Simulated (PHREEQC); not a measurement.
Alkaline etch or developer

A solution holds 0.029 mol/kgw NH3, 2.4e-05 mol/kgw H4SiO4 and 0.24 mol/kgw K3PO4, at 25 °C. Closed to the air; pH follows from the charge balance.

The numbers come from PHREEQC with the ion-association model, phreeqc.dat.

**Question.** Give the saturation index SI = log(IAP/K) of Chalcedony (SiO2), Quartz (SiO2), SiO2(a) (SiO2), before anything precipitates. Which could form?

**Answer.** Chalcedony -3.68; Quartz -3.25; SiO2(a) -4.51. All of them are undersaturated. (pH 12.10.)

The ionic strength is past about 0.7 mol/kgw, beyond the range of this activity model, so the values are rough.
